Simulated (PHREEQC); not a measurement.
Part of a PHREEQC output (ion-association model, wateq4f.dat) (species under 1e-09 mol/kgw left out):

```
Initial solution 1.

-----------------------------Solution composition------------------------------

	Elements           Molality       Moles

	Cl                1.200e-01   1.200e-01
	Li                1.200e-01   1.200e-01
	Ni                7.700e-04   7.700e-04
	S(6)              7.700e-04   7.700e-04

----------------------------Description of solution----------------------------

                                       pH  =   6.461      Charge balance
                                       pe  =   4.000
                        Activity of water  =   0.996
                 Ionic strength (mol/kgw)  =   1.226e-01
                       Mass of water (kg)  =   1.000e+00
                 Total alkalinity (eq/kg)  =   2.903e-17
                       Temperature (°C)  =  40.00
                  Electrical balance (eq)  =  -4.931e-13
 Percent error, 100*(Cat-|An|)/(Cat+|An|)  =  -0.00
                               Iterations  =   4
                                  Total H  = 1.110124e+02
                                  Total O  = 5.550930e+01

----------------------------Distribution of species----------------------------

                                               Log       Log       Log    mole V
   Species          Molality    Activity  Molality  Activity     Gamma  cm³/mol

   H+              4.253e-07   3.458e-07    -6.371    -6.461    -0.090      0.00
   OH-             1.114e-07   8.246e-08    -6.953    -7.084    -0.131     (0)
   H2O             5.551e+01   9.959e-01     1.744    -0.002     0.000     18.16
Cl            1.200e-01
   Cl-             1.199e-01   8.914e-02    -0.921    -1.050    -0.129     (0)
   NiCl+           6.753e-05   5.163e-05    -4.170    -4.287    -0.117     (0)
   NiCl2           1.624e-05   1.671e-05    -4.789    -4.777     0.012     (0)
Li            1.200e-01
   Li+             1.199e-01   9.343e-02    -0.921    -1.029    -0.108     (0)
   LiSO4-          1.162e-04   8.892e-05    -3.935    -4.051    -0.116     (0)
Ni            7.700e-04
   Ni+2            6.751e-04   2.306e-04    -3.171    -3.637    -0.467     (0)
   NiCl+           6.753e-05   5.163e-05    -4.170    -4.287    -0.117     (0)
   NiCl2           1.624e-05   1.671e-05    -4.789    -4.777     0.012     (0)
   NiSO4           1.077e-05   1.108e-05    -4.968    -4.955     0.012     (0)
   NiOH+           3.272e-07   2.501e-07    -6.485    -6.602    -0.117     (0)
S(6)          7.700e-04
   SO4-2           6.430e-04   2.180e-04    -3.192    -3.661    -0.470     (0)
   LiSO4-          1.162e-04   8.892e-05    -3.935    -4.051    -0.116     (0)
   NiSO4           1.077e-05   1.108e-05    -4.968    -4.955     0.012     (0)
   HSO4-           1.368e-08   1.036e-08    -7.864    -7.985    -0.121     (0)

------------------------------Saturation indices-------------------------------

  Phase               SI** log IAP   log K(313 K,   1 atm)

  Bunsenite        -2.33      9.28   11.61  NiO
  H2(g)           -20.92    -24.13   -3.21  H2
  H2O(g)           -1.14     -0.00    1.14  H2O
  Morenosite       -5.05     -7.31   -2.26  NiSO4:7H2O
  Ni(OH)2          -2.59      9.28   11.87  Ni(OH)2
  Ni4(OH)6SO4     -11.45     20.55   32.00  Ni4(OH)6SO4
  O2(g)           -36.52    -39.51   -2.98  O2
  Retgersite       -5.31     -7.31   -2.00  NiSO4:6H2O

**For a gas, SI = log10(fugacity). Fugacity = pressure * phi / 1 atm.
  For ideal gases, phi = 1.
```

What share of the S does its main species hold, and what mean charge does dissolved S carry?

SO4-2 holds 84 % of the S; over all its species the charge per S is -1.82.

Precipitation was switched off in this run. In wateq4f.dat the enthalpy of Ni(OH)2 has the wrong sign, so its saturation index can't be trusted away from 25 °C. Constants without temperature data keep their 25 °C values here. Rows of some solids may be left out of the saturation table. The pe isn't typed and stays at its default of 4, so the indices of metals, sulfur and redox gases mean little. Solids whose constants lack an enthalpy keep their 25 °C log K in the table.
